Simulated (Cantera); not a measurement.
Input (Python, Cantera):

```python
import numpy as np
import cantera as ct

gas = ct.Solution("gri30.yaml")
gas.TP = 300, 63000
flame = ct.CounterflowDiffusionFlame(gas, width=0.02)
flame.fuel_inlet.X, flame.fuel_inlet.T = {'C2H4': 1}, 348
flame.oxidizer_inlet.X, flame.oxidizer_inlet.T = {'O2': 0.25, 'N2': 0.75}, 700
flame.set_refine_criteria(ratio=3, slope=0.12, curve=0.24, prune=0.03)
show = ['OH', 'H', 'NO', 'CO', 'C2H2']

rows = []
print(f"{'mdot':>8s}{'a_max':>10s}{'a_mean':>10s}{'Tmax/K':>9s}" + "".join(f"{s:>11s}" for s in show) + "   (peak mole fractions)")
for i, mdot in enumerate([0.16, 0.22, 0.31, 0.44, 0.62, 0.88, 1.2]):  # kg/m2/s on the oxidiser side
    flame.oxidizer_inlet.mdot, flame.fuel_inlet.mdot = mdot, 1.4 * mdot
    flame.solve(loglevel=0, auto=(i == 0))
    if flame.T.max() < max(348, 700) + 100:
        print(f"{mdot:8.3g}  no burning solution found from the previous one")
        break
    dT = np.abs(np.gradient(flame.T, flame.grid))
    rows.append([flame.strain_rate("max"), flame.strain_rate("mean"), flame.T.max(),
                 *(flame.X[gas.species_index(s)].max() for s in show), max(dT[0], dT[-1]) / dT.max()])
    print(f"{mdot:8.3g}{rows[-1][0]:10.1f}{rows[-1][1]:10.1f}{rows[-1][2]:9.1f}" + "".join(f"{x:11.3e}" for x in rows[-1][3:-1]))
```

Result:

```
    mdot     a_max    a_mean   Tmax/K         OH          H         NO         CO       C2H2   (peak mole fractions)
    0.16     280.7      43.8   2397.3  1.546e-02  9.676e-03  7.410e-04  1.460e-01  1.083e-01
    0.22     375.0      60.2   2381.4  1.522e-02  1.005e-02  6.815e-04  1.427e-01  1.078e-01
    0.31     513.8      84.9   2367.9  1.505e-02  1.050e-02  6.328e-04  1.397e-01  1.074e-01
    0.44     709.4     120.5   2354.3  1.487e-02  1.097e-02  5.864e-04  1.368e-01  1.070e-01
    0.62     972.3     169.8   2337.6  1.457e-02  1.138e-02  5.361e-04  1.339e-01  1.063e-01
    0.88    1342.7     241.0   2319.6  1.424e-02  1.176e-02  4.821e-04  1.312e-01  1.054e-01
     1.2    1787.1     328.6   2300.8  1.389e-02  1.204e-02  4.286e-04  1.290e-01  1.039e-01
```

Computed with Cantera and GRI-Mech 3.0 (53 species, 325 reactions). GRI-Mech 3.0 was tuned for natural gas; its chemistry of ethylene as a main component is partial and can be far from experiment. GRI-Mech 3.0 has no aromatics or soot, which form on the fuel side of real flames. The maximum strain rate includes the flame's own expansion and is several times the mean.
